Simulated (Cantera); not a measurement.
Input: 1 mol SiC, 0.38 mol N2O, 4.8 mol H2, 0.21 mol O2.

Cantera equilibrium calculation (NASA polynomials, part measured and part estimated; ideal gas, pure solids and liquids). Candidate condensed phases: C, C6H6, C7H8, C8H18, H2O, Si, SiC, SiO2, Si2N2O, Si3N4; 151 gas species. Mutual solubility and eutectic melting of coexisting phases are not modelled. The tables hold silica as quartz up to 1696 K and as liquid above; real silica turns to tridymite and cristobalite and melts near 1996 K. Equilibrium is a limit: real reactors are often held back by kinetics, nucleation or transport.

**Question.** What condenses at these points (T in K, P in Pa): (1000, 1600); (900, 320); (1100, 1600); (1100, 2.5); (1700, 0.50); (1200, 0.10); (900, 1000000); (1600, 7900)?

**Answer.** 
| T (K) | P in Pa | condensed phases | Si condensed (%) |
|---|---|---|---|
| 1000 | 1600 | C + SiC + SiO2 + Si2N2O | 100.0 |
| 900 | 320 | C + SiC + SiO2 + Si2N2O | 100.0 |
| 1100 | 1600 | C + SiC + SiO2 + Si2N2O | 100.0 |
| 1100 | 2.5 | C + SiC + Si2N2O | 100.0 |
| 1700 | 0.50 | SiC | 51.7 |
| 1200 | 0.10 | SiC + Si2N2O | 97.1 |
| 900 | 1000000 | SiC + SiO2 + Si2N2O | 100.0 |
| 1600 | 7900 | SiC + Si2N2O | 99.5 |
